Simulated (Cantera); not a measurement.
A Cantera script and what it prints.

```python
import numpy as np
import cantera as ct

gas_names = """
    C CCL CCLF3 CCL2 CCL2F2 CCL3 CCL3F CCL4 CF CF2 CF3 CF4 CH CHCL CHCLF2 CHCL2F CHCL3 CHF3 CH2 CH2CLF
    CH2CL2 CH2F2 CH3 CH3CL CH3F CH4 C2 C2CL2 C2CL4 C2CL6 C2F2 C2F4 C2H C2HCL C2HF C2H2,acetylene
    C2H2,vinylidene C2H3,vinyl C2H4 C2H5 C2H6 C3 C3H3,propargyl C3H4,allene C3H4,propyne C3H4,cyclo-
    C3H5,allyl C3H6,propylene C3H6,cyclo- C3H7,n-propyl C3H7,i-propyl C3H8 C4 C4H2 C4H4,1,3-cyclo-
    C4H6,butadiene C4H6,2-butyne C4H6,cyclo- C4H8,1-butene C4H8,cis2-buten C4H8,tr2-butene
    C4H8,isobutene C4H8,cyclo- C4H9,n-butyl C4H9,i-butyl C4H9,s-butyl C4H9,t-butyl C4H10,isobutane
    C4H10,n-butane C5 C5H6,1,3cyclo- C5H8,cyclo- C5H10,1-pentene C5H10,cyclo- C5H11,pentyl
    C5H11,t-pentyl C5H12,n-pentane C5H12,i-pentane CH3C(CH3)2CH3 C6H2 C6H5,phenyl C6H6 C6H10,cyclo-
    C6H12,1-hexene C6H12,cyclo- C6H13,n-hexyl C7H7,benzyl C7H8 C7H14,1-heptene C7H15,n-heptyl
    C7H16,n-heptane C8H8,styrene C8H10,ethylbenz C8H16,1-octene C8H17,n-octyl C8H18,isooctane
    C8H18,n-octane C9H19,n-nonyl C10H8,naphthale C10H21,n-decyl C12H9,o-bipheny C12H10,bipheny CL CLF
    CLF3 CL2 F F2 H HCL HF H2 H2F2 H3F3 H4F4 H5F5 H6F6 H7F7 Si SiC SiC2 SiC4H12 SiCL SiCL2 SiCL3 SiCL4
    SiF SiF2 SiF3 SiF4 SiH SiHCL3 SiHF3 SiH2 SiH2CL2 SiH2F2 SiH3 SiH3CL SiH3F SiH4 Si2 Si2C Si3
""".split()
cond_names = """
    C(gr) C6H6(L) C7H8(L) C8H18(L),n-octa Si(cr) Si(L) SiC(b)
""".split()


def load(file, names, dense=False):
    # The tables refer to 1 bar. Condensed volumes are neglected.
    table = {s.name: s for s in ct.Species.list_from_file(file)}
    out = []
    for n in names:
        d = dict(table[n].input_data)
        d["thermo"] = dict(d["thermo"], **{"reference-pressure": 1e5})
        if dense:
            d["equation-of-state"] = {"model": "constant-volume", "density": "1e6 g/cm^3"}
        out.append(ct.Species.from_dict(d))
    return out


gas = ct.Solution(thermo="ideal-gas", species=load("nasa_gas.yaml", gas_names))
cond = {s.name: ct.Solution(thermo="fixed-stoichiometry", species=[s], name=s.name)
        for s in load("nasa_condensed.yaml", cond_names, dense=True)}
atoms = {
    'CH3Cl': {'C': 1, 'H': 3, 'CL': 1},
    'Si': {'Si': 1},
    'H2': {'H': 2},
    'F2': {'F': 2},
}
top_T = {'C(gr)': 4500, 'SiC(b)': 3050}  # K; cautious upper limits of use, not melting points


def equilibrate(T, P, feed):
    n = {}
    for name, mol in feed.items():
        for a, k in atoms[name].items():
            n[a] = n.get(a, 0.0) + k * mol
    gas.TPX = T, P, n
    mass = sum(n.values()) * gas.mean_molecular_weight
    gas.equilibrate("TP")
    valid = [c for c in cond.values() if c.min_temp <= T <= top_T.get(c.name, c.max_temp)]
    mix = ct.Mixture([(gas, mass / gas.mean_molecular_weight)] + [(c, 0.0) for c in valid])
    mix.T, mix.P = T, P
    mix.equilibrate("TP", solver="gibbs", rtol=1e-10, max_steps=50000)
    return mix


results = []
feed = {'CH3Cl': 1, 'Si': 0.42, 'H2': 0.16, 'F2': 0.02}  # mol
P = 1000  # Pa
for T in [748, 798, 848, 898, 948, 998, 1048, 1098, 1148, 1198, 1248, 1298]:
    mix = equilibrate(T, P, feed)
    results.append((T, P, feed, dict(zip(mix.species_names, mix.species_moles))))

top = {s: max(r[3][s] / sum(r[3][g] for g in gas_names) for r in results) for s in gas_names}
cols = sorted((s for s in top if top[s] > 0.0001), key=lambda s: -top[s])[:8]
seen = [c for c in cond_names if any(r[3].get(c, 0) > 1e-12 for r in results)]
print("log10 of partial pressures in bar; condensed amounts in mol")
print(f"{'T/K':>10s}" + "".join(f"{s[:9]:>10s}" for s in cols + seen))
for T, P, feed, n in results:
    ng = sum(n[g] for g in gas_names)
    print(f"{T:10.4g}" + "".join(f"{np.log10(max(n[s] / ng * P / 1e5, 1e-99)):10.3f}" for s in cols)
          + "".join(f"{n.get(c, 0):10.4g}" for c in seen))
```

Result:

```
log10 of partial pressures in bar; condensed amounts in mol
       T/K        H2       HCL     SiCL4       CH4      SiF4     SiCL2        HF    SiHCL3     C(gr)    SiC(b)
       748    -2.088    -3.514    -2.909    -3.655    -4.279    -9.702    -7.897    -4.840    0.7844    0.1738
       798    -2.088    -3.289    -2.937    -4.033    -4.287    -8.857    -7.409    -4.791    0.7982     0.184
       848    -2.096    -3.097    -2.971    -4.385    -4.293    -8.119    -6.983    -4.760    0.7939    0.1981
       898    -2.109    -2.934    -3.017    -4.712    -4.299    -7.472    -6.608    -4.746    0.7798    0.2164
       948    -2.126    -2.797    -3.077    -5.017    -4.306    -6.904    -6.276    -4.752    0.7594    0.2387
       998    -2.146    -2.682    -3.155    -5.303    -4.313    -6.407    -5.981    -4.778    0.7349    0.2641
      1048    -2.168    -2.588    -3.254    -5.571    -4.322    -5.972    -5.718    -4.825    0.7081    0.2913
      1098    -2.191    -2.513    -3.380    -5.820    -4.333    -5.595    -5.480    -4.895    0.6813    0.3184
      1148    -2.213    -2.455    -3.535    -6.050    -4.346    -5.273    -5.265    -4.991    0.6568     0.343
      1198    -2.232    -2.413    -3.724    -6.258    -4.361    -5.002    -5.068    -5.113    0.6365    0.3634
      1248    -2.246    -2.386    -3.946    -6.444    -4.381    -4.777    -4.887    -5.259    0.6219     0.378
      1298    -2.255    -2.369    -4.193    -6.609    -4.407    -4.592    -4.721    -5.425    0.6128    0.3871
```

Equilibrium computed with Cantera from the NASA thermochemical tables; the gas is ideal and each condensed phase is pure. The tables' values for SiCl3, SiF3, SiF2 are old estimates; treat these amounts as uncertain.
